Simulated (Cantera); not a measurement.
An isothermal, constant-pressure homogeneous reactor starts with CH4 : CO2 = 1 : 0.38 (molar parts), at 1875 K and 1900000 Pa.

Detailed kinetics in Cantera: GRI-Mech 3.0 (53 species, 325 reactions). GRI-Mech 3.0 stops at C3 and has no aromatics, soot or wall deposition, so with more carbon than oxygen in the feed, carbon stays in small species such as C2H2 where larger ones or solid carbon would form. The pressure lies above the range GRI-Mech 3.0 was tuned for (to about 10 atm).

x: mole fraction; the columns are a selection and need not sum to one.

```tsv
t (s)	x CH4	x CO2	x C2H2	x OH	x C2H	x CH2O	x H2O2
0.000200	0.274	0.167	0.113	9.88e-7	2.97e-7	8.10e-6	<1e-12
0.000486	0.161	0.0984	0.146	1.71e-6	3.86e-7	5.11e-6	2.73e-12
0.00118	0.0943	0.0342	0.160	2.41e-6	4.42e-7	3.59e-6	5.29e-12
0.00287	0.0755	0.0140	0.152	2.26e-6	4.20e-7	2.73e-6	4.63e-12
0.00697	0.0751	0.0106	0.131	1.58e-6	3.47e-7	2.10e-6	2.27e-12
0.0169	0.0744	(withheld)	(withheld)	(withheld)	(withheld)	(withheld)	<1e-12
0.0412	0.0724	0.00222	0.0850	2.72e-7	2.10e-7	1.35e-6	<1e-12
0.100	0.0710	0.000262	0.0761	3.12e-8	1.85e-7	1.28e-6	<1e-12
0.243	0.0708	5.64e-6	0.0750	6.74e-10	1.82e-7	1.27e-6	<1e-12
0.590	0.0708	3.82e-6	0.0749	4.59e-10	1.82e-7	1.27e-6	<1e-12
1.43	0.0708	3.82e-6	0.0749	4.59e-10	1.82e-7	1.27e-6	<1e-12
3.49	0.0708	3.82e-6	0.0749	4.59e-10	1.82e-7	1.27e-6	<1e-12
8.47	0.0708	3.82e-6	0.0749	4.59e-10	1.82e-7	1.27e-6	<1e-12
20.6	0.0708	3.82e-6	0.0749	4.59e-10	1.82e-7	1.27e-6	<1e-12
50.0	0.0708	3.82e-6	0.0749	4.59e-10	1.82e-7	1.27e-6	<1e-12
```

**Question.** Some entries are withheld; supply them.

**Answer.** 
- 0.0169, x CO2: 0.00627
- 0.0169, x C2H2: 0.105
- 0.0169, x OH: 8.32e-7
- 0.0169, x C2H: 2.68e-7
- 0.0169, x CH2O: 1.60e-6
